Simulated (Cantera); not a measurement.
Feed: 1 mol Si, 2.9 mol HBr, 0.13 mol H₂, held at 0.300 Torr.

These are equilibrium values from Cantera (NASA tables, ideal gas, pure condensed phases), not measurements of a reactor. Candidate condensed phases: Br₂, Si; 19 gas species. Equilibrium is a limit: real reactors are often held back by kinetics, nucleation or transport.

### Question
What share of the Si ends up in condensed phases as a function of T (K), at 573, 648, 723, 798, 873, 948, 1023, 1098, 1173, 1248, 1323, 1398, 1473?

### Answer
| T (K) | Si condensed (%) | as |
|---|---|---|
| 573 | 27.4 | Si(s) |
| 648 | 27.4 | Si(s) |
| 723 | 27.8 | Si(s) |
| 798 | 28.6 | Si(s) |
| 873 | 30.0 | Si(s) |
| 948 | 31.3 | Si(s) |
| 1023 | 29.9 | Si(s) |
| 1098 | 21.4 | Si(s) |
| 1173 | 7.8 | Si(s) |
| 1248 | 0.0 | - |
| 1323 | 0.0 | - |
| 1398 | 0.0 | - |
| 1473 | 0.0 | - |
